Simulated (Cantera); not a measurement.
Standard-state values (1 bar) from the NASA 1993 polynomials, evaluated with Cantera. Values are per mole of reaction as written; species without (g) are pure solids or liquids, kept so even where they would boil at 1 bar.

Ni3S2 + 2 S = Ni3S4

| T (K) | ΔH° (kJ) | ΔS° (J/K) | ΔG° (kJ) | log10 K | condensed phases |
|---|---|---|---|---|---|
| 350 | -84.7 | -11.3 | -80.8 | 12.05 | Ni3S2(s), S(s), Ni3S4(s) |
| 375 | -85.5 | -13.3 | -80.5 | 11.21 | Ni3S2(s), S(s), Ni3S4(s) |
| 400 | -89.1 | -22.6 | -80.0 | 10.45 | Ni3S2(s), S(l), Ni3S4(s) |
| 425 | ___ | ___ | ___ | ___ | Ni3S2(s), S(l), Ni3S4(s) |
| 450 | -90.1 | -25.0 | -78.8 | 9.15 | Ni3S2(s), S(l), Ni3S4(s) |
| 475 | -90.7 | -26.4 | -78.2 | 8.60 | Ni3S2(s), S(l), Ni3S4(s) |
| 500 | -91.3 | -27.5 | -77.5 | 8.10 | Ni3S2(s), S(l), Ni3S4(s) |
| 525 | ___ | ___ | ___ | ___ | Ni3S2(s), S(l), Ni3S4(s) |
| 550 | -92.2 | -29.3 | -76.1 | 7.23 | Ni3S2(s), S(l), Ni3S4(s) |
| 575 | ___ | ___ | ___ | ___ | Ni3S2(s), S(l), Ni3S4(s) |
| 600 | ___ | ___ | ___ | ___ | Ni3S2(s), S(l), Ni3S4(s) |

Q: Some entries are withheld; supply them.

A: 
- 425, ΔH° (kJ): -89.5
- 425, ΔS° (J/K): -23.7
- 425, ΔG° (kJ): -79.5
- 425, log10 K: 9.77
- 525, ΔH° (kJ): -91.8
- 525, ΔS° (J/K): -28.5
- 525, ΔG° (kJ): -76.8
- 525, log10 K: 7.64
- 575, ΔH° (kJ): -92.5
- 575, ΔS° (J/K): -29.7
- 575, ΔG° (kJ): -75.4
- 575, log10 K: 6.85
- 600, ΔH° (kJ): -92.6
- 600, ΔS° (J/K): -30.0
- 600, ΔG° (kJ): -74.6
- 600, log10 K: 6.50
